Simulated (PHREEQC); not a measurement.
Solution A (0.15 mol/kgw (NH4)2SO4) is mixed with solution B (0.0062 mol/kgw KI) at 25 °C; shares are by mass of water, 1 kg in all. O2 is buffered at 0.21 atm. CO2 from the air is kept out. Nothing may precipitate in this run.

Model: ion-association model, wateq4f.dat, run in PHREEQC.

| share of solution B | pH | SO4-2 (mol/kgw) | NH4SO4- (mol/kgw) | KSO4- (mol/kgw) |
|---|---|---|---|---|
| 0 | 5.32 | 0.0849 | 0.0651 | 0 |
| 0.1 | 5.33 | 0.0786 | 0.0563 | 7.24e-5 |
| 0.2 | 5.34 | 0.0720 | [?] | 0.000139 |
| 0.3 | 5.36 | 0.0650 | 0.0398 | 0.000198 |
| 0.4 | 5.37 | 0.0577 | 0.0321 | 0.000249 |
| 0.5 | 5.39 | 0.0499 | 0.0248 | 0.000288 |
| 0.6 | 5.42 | 0.0417 | 0.0180 | [?] |
| 0.7 | 5.45 | 0.0329 | 0.0118 | 0.000319 |
| 0.8 | 5.49 | 0.0233 | [?] | [?] |
| 0.9 | 5.58 | 0.0126 | 0.00214 | 0.000221 |
| 1 | 7.00 | 0 | 0 | 0 |

Task: Fill in the missing entries.

Result: 
- 0.2, NH4SO4- (mol/kgw): 0.0479
- 0.6, KSO4- (mol/kgw): 0.000314
- 0.8, NH4SO4- (mol/kgw): 0.00639
- 0.8, KSO4- (mol/kgw): 0.000296

Species that the database lacks are ignored.
